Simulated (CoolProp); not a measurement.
A single-stage vapour-compression cycle with the fluid: evaporating at 202.15 K (dew point), condensing at 255.15 K (bubble point), superheat 8 K, subcooling 0 K, compressor efficiency 0.6, no pressure losses. The same conditions are run with several fluids, on thermodynamics alone (safety and materials aside).

Model: reference Helmholtz-energy equation of state of each fluid (fluoroethane (R161): Wu 2012; propane: Lemmon 2009; R1234yf: Lemmon 2022; C3F8 (R218): Lemmon 2006; ethylene: Smukala 2000; propylene: Lemmon 2013), in CoolProp.

| fluid | cooling COP | pressure ratio | discharge temperature (K) | refrigerating effect (kJ/kg) | volumetric capacity (kJ/m³) |
|---|---|---|---|---|---|
| fluoroethane (R161) | 1.84 | 14.2 | 373.7 | 363 | 163 |
| propane | 1.86 | 11.4 | 333.0 | 346 | 203 |
| R1234yf | 1.82 | 15.7 | 309.9 | 144 | 98.6 |
| C3F8 (R218) | 1.64 | 14.0 | 275.9 | 70.9 | 121 |
| ethylene | 1.53 | 5.35 | 349.0 | 288 | 2520 |
| propylene | 1.84 | 10.8 | 345.6 | 356 | 264 |
